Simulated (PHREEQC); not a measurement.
4.9 g of hydrous ferric oxide (600 m²/g; 0.2 weak and 0.005 strong sites per Fe, Dzombak-Morel constants, diffuse double layer) in 1 kg of water with 0.1 mol/kgw of an inert sodium salt and 3.8e-05 mol/kgw CuCl2 and 0.00051 mol/kgw ZnCl2, at 25 °C; the pH is set by adding NaOH or the inert anion's acid. Oxygen alone is held at its pressure in air (log pO2 = -0.68). The system is closed to CO2. Nothing may precipitate in this run.

Base run: PHREEQC, ion-association model, wateq4f.dat. Each further column changes one thing. The table gives Zn sorbed (%).

```json
[
 {"pH": "4", "base": "0.5", "no electrostatic term (-no_edl)": "0.5", "background salt from 0.1 to 0.01 mol/kgw": "0.5", "oxide from 4.9 to 24 g/kgw": "2.2", "0.0012 mol/kgw CdCl2 added": "0.5"},
 {"pH": "5", "base": "17.2", "no electrostatic term (-no_edl)": "23.0", "background salt from 0.1 to 0.01 mol/kgw": "16.9", "oxide from 4.9 to 24 g/kgw": "56.1", "0.0012 mol/kgw CdCl2 added": "14.6"},
 {"pH": "6.5", "base": "91.8", "no electrostatic term (-no_edl)": "97.5", "background salt from 0.1 to 0.01 mol/kgw": "92.1", "oxide from 4.9 to 24 g/kgw": "99.8", "0.0012 mol/kgw CdCl2 added": "84.7"},
 {"pH": "7.5", "base": "99.8", "no electrostatic term (-no_edl)": "99.9", "background salt from 0.1 to 0.01 mol/kgw": "99.9", "oxide from 4.9 to 24 g/kgw": "100.0", "0.0012 mol/kgw CdCl2 added": "99.5"},
 {"pH": "8.5", "base": "100.0", "no electrostatic term (-no_edl)": "100.0", "background salt from 0.1 to 0.01 mol/kgw": "100.0", "oxide from 4.9 to 24 g/kgw": "100.0", "0.0012 mol/kgw CdCl2 added": "100.0"},
 {"pH": "9.5", "base": "100.0", "no electrostatic term (-no_edl)": "99.9", "background salt from 0.1 to 0.01 mol/kgw": "100.0", "oxide from 4.9 to 24 g/kgw": "100.0", "0.0012 mol/kgw CdCl2 added": "100.0"},
 {"pH": "11", "base": "100.0", "no electrostatic term (-no_edl)": "66.0", "background salt from 0.1 to 0.01 mol/kgw": "100.0", "oxide from 4.9 to 24 g/kgw": "100.0", "0.0012 mol/kgw CdCl2 added": "99.9"},
 {"pH": "12", "base": "98.8", "no electrostatic term (-no_edl)": "2.7", "background salt from 0.1 to 0.01 mol/kgw": "99.8", "oxide from 4.9 to 24 g/kgw": "100.0", "0.0012 mol/kgw CdCl2 added": "94.2"}
]
```

The database's constant for dissolved Cu(OH)2 is higher than later reviews accept. In at least one series the solution becomes supersaturated in solids that the run did not let form, among them Tenorite, Zincite(c).
